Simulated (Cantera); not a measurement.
**Gas-phase reforming**

An isothermal, constant-pressure homogeneous reactor starts with 68.0 % CH4, 32.0 % CO2, at 2125 K and 6.90 bar.

Computed with Cantera and GRI-Mech 3.0 (53 species, 325 reactions). GRI-Mech 3.0 stops at C3 and has no aromatics, soot or wall deposition, so with more carbon than oxygen in the feed, carbon stays in small species such as C2H2 where larger ones or solid carbon would form.

| t (s) | x CH4 | x CO2 | x H2O2 | x CH2CO | x C2H | x OH |
|---|---|---|---|---|---|---|
| 7.00e-5 | 0.0788 | 0.0974 | 5.31e-11 | 0.000110 | 9.48e-6 | 2.80e-5 |
| 0.000218 | 0.0299 | 0.0234 | 9.28e-11 | 0.000142 | 1.03e-5 | 3.78e-5 |
| 0.000679 | 0.0189 | 0.0107 | 4.71e-11 | 9.08e-5 | 8.60e-6 | 2.70e-5 |
| 0.00211 | 0.0136 | 0.00534 | 9.08e-12 | 3.50e-5 | 6.21e-6 | 1.18e-5 |
| 0.00658 | 0.00856 | 0.00112 | <1e-12 | 7.91e-6 | 4.72e-6 | 2.29e-6 |
| 0.0205 | 0.00684 | 2.04e-5 | <1e-12 | 2.51e-6 | 4.38e-6 | 4.13e-8 |
| 0.0638 | 0.00681 | 1.10e-6 | <1e-12 | 2.42e-6 | 4.37e-6 | 2.25e-9 |
| 0.199 | 0.00681 | 1.10e-6 | <1e-12 | 2.42e-6 | 4.37e-6 | 2.25e-9 |
| 0.619 | 0.00681 | 1.10e-6 | <1e-12 | 2.42e-6 | 4.37e-6 | 2.25e-9 |
| 1.93 | 0.00681 | 1.10e-6 | <1e-12 | 2.42e-6 | 4.37e-6 | 2.25e-9 |
| 6.00 | 0.00681 | 1.10e-6 | <1e-12 | 2.42e-6 | 4.37e-6 | 2.25e-9 |
x: mole fraction; the columns are a selection and need not sum to one.

Equilibrium at this temperature and pressure: CH4 0.00681, CO2 1.10e-6, H2O2 <1e-12, CH2CO 2.42e-6, C2H 4.37e-6, OH 2.26e-9 (gas phase only).
